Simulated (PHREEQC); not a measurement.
Dissolve 0.53 mmol/kgw Ag2SO4, 0.11 mmol/kgw HNO3 and 1.4 mmol/kgw Zn(NO3)2 at 90 °C. Closed to the air; pH follows from the charge balance.

Computed with PHREEQC (ion-association model, wateq4f.dat).

Each row changes one thing in this solution. No solid was allowed to form.

| case | pH | ionic strength (mol/kgw) | Zn+2 (mol/kgw) | SO4-2 (mol/kgw) | ZnSO4 (mol/kgw) | HSO4- (mol/kgw) | SI of Zincite(c) (ZnO) | SI of Goslarite (ZnSO4:7H2O) |
|---|---|---|---|---|---|---|---|---|
| as made | 4.05 | 0.00547 | 0.00130 | 0.000411 | 9.40e-5 | 1.49e-5 | -3.20 | -5.05 |
| 0.00089 mol/kgw CO2 added | 4.04 | 0.00548 | 0.00130 | 0.000411 | (withheld) | 1.55e-5 | -3.24 | -5.05 |
| HNO3 replaced by Ba(NO3)2 at the same molality | 5.15 | 0.00567 | 0.00130 | 0.000416 | (withheld) | 1.20e-6 | -1.01 | -5.05 |
| HNO3 from 0.00011 to 5.5e-05 mol/kgw | (withheld) | 0.00543 | 0.00130 | 0.000417 | 9.54e-5 | 7.67e-6 | -2.61 | -5.04 |
| diluted 100-fold with water | 5.75 | 5.86e-5 | 1.35e-5 | 5.27e-6 | 2.32e-8 | (withheld) | -1.65 | -8.66 |
| Ag2SO4 from 0.00053 to 0.000795 mol/kgw | 4.08 | 0.00608 | (withheld) | 0.000620 | 0.000133 | 2.07e-5 | -3.16 | -4.90 |
| 1.7e-05 mol/kgw Cu(NO3)2 added | 4.05 | 0.00552 | 0.00130 | 0.000411 | 9.37e-5 | 1.48e-5 | -3.20 | -5.05 |

Problem. What belongs in the gaps?

Solution. 
- 0.00089 mol/kgw CO2 added, ZnSO4 (mol/kgw): 9.39e-5
- HNO3 replaced by Ba(NO3)2 at the same molality, ZnSO4 (mol/kgw): 9.34e-5
- HNO3 from 0.00011 to 5.5e-05 mol/kgw, pH: 4.35
- diluted 100-fold with water, HSO4- (mol/kgw): 4.79e-9
- Ag2SO4 from 0.00053 to 0.000795 mol/kgw, Zn+2 (mol/kgw): 0.00127

Some of these states are supersaturated (in Barite, for instance). Constants without temperature data keep their 25 °C values here.
